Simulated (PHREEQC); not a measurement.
Part of a PHREEQC output (ion-association model, phreeqc.dat) (species under 1e-09 mol/kgw left out):

```
Initial solution 1.

-----------------------------Solution composition------------------------------

	Elements           Molality       Moles

	C(4)              1.209e-02   1.209e-02
	Cl                1.800e-04   1.800e-04
	Na                2.427e-02   2.427e-02

----------------------------Description of solution----------------------------

                                       pH  =  11.247      Charge balance
                                       pe  =   4.000
    Specific Conductance (µS/cm,  14°C)  = 1810
                        Density (g/cm³)  =   1.00063
                               Volume (L)  =   1.00067
                        Activity of water  =   0.999
                 Ionic strength (mol/kgw)  =   3.286e-02
                       Mass of water (kg)  =   1.000e+00
                 Total alkalinity (eq/kg)  =   2.409e-02
                       Total CO2 (mol/kg)  =   1.209e-02
                       Temperature (°C)  =  14.00
                  Electrical balance (eq)  =  -3.416e-13
 Percent error, 100*(Cat-|An|)/(Cat+|An|)  =  -0.00
                               Iterations  =   8
                                  Total H  = 1.110143e+02
                                  Total O  = 5.554336e+01

----------------------------Distribution of species----------------------------

                                               Log       Log       Log    mole V
   Species          Molality    Activity  Molality  Activity     Gamma  cm³/mol

   OH-             8.749e-04   7.358e-04    -3.058    -3.133    -0.075     -4.53
   H2O             5.551e+01   9.994e-01     1.744    -0.000     0.000     18.03
C(4)          1.209e-02
   CO3-2           9.861e-03   5.233e-03    -2.006    -2.281    -0.275     -6.04
   NaCO3-          1.264e-03   1.071e-03    -2.898    -2.970    -0.072     -2.08
   HCO3-           9.554e-04   8.154e-04    -3.020    -3.089    -0.069     23.87
   NaHCO3          9.493e-06   9.565e-06    -5.023    -5.019     0.003      1.80
   CO2             1.225e-08   1.235e-08    -7.912    -7.908     0.003     33.88
Cl            1.800e-04
   Cl-             1.800e-04   1.517e-04    -3.745    -3.819    -0.074     17.75
Na            2.427e-02
   Na+             2.300e-02   1.955e-02    -1.638    -1.709    -0.070     -1.95
   NaCO3-          1.264e-03   1.071e-03    -2.898    -2.970    -0.072     -2.08
   NaHCO3          9.493e-06   9.565e-06    -5.023    -5.019     0.003      1.80

------------------------------Saturation indices-------------------------------

  Phase               SI** log IAP   log K(287 K,   1 atm)

  CO2(g)           -6.58     -7.91   -1.33  CO2
  H2(g)           -30.53    -33.59   -3.07  H2
  H2O(g)           -1.80     -0.00    1.80  H2O
  Halite           -7.09     -5.53    1.56  NaCl
  O2(g)           -26.07    -28.88   -2.80  O2

**For a gas, SI = log10(fugacity). Fugacity = pressure * phi / 1 atm.
  For ideal gases, phi = 1.
```

Task: What share of the C does its main species hold, and what mean charge does dissolved C carry?

Result: CO3-2 holds 82 % of the C; over all its species the charge per C is -1.81.

Precipitation was switched off in this run. At this temperature some constants are extrapolated from 25 °C, and those without enthalpy data are left unchanged. Rows of some solids may be left out of the saturation table. The pe isn't typed and stays at its default of 4, so the indices of metals, sulfur and redox gases mean little. Solids whose constants lack an enthalpy keep their 25 °C log K in the table.
